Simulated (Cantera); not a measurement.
# Ignition delay

Mixture: C2H4 : O2 : N2 = 1 : 4.11 : 15.5 (molar parts), at 0.987 atm, adiabatic and at constant volume. Ignition delay is the time to a rise of 400 K.

Cantera simulation using GRI-Mech 3.0 (53 species, 325 reactions); the numbers are that mechanism's predictions, not measurements. GRI-Mech 3.0 was tuned for natural gas; its chemistry of ethylene as a main component is partial and can be far from experiment.

```
T0 (K)  delay (ms)
------  ----------
1148          1.34
1223         0.246
1298         0.108
1373        0.0636
1448        0.0427
1523        0.0308
1598        0.0232
1673        0.0181
```

apparent activation energy between 1523 and 1673 K: 75 kJ/mol
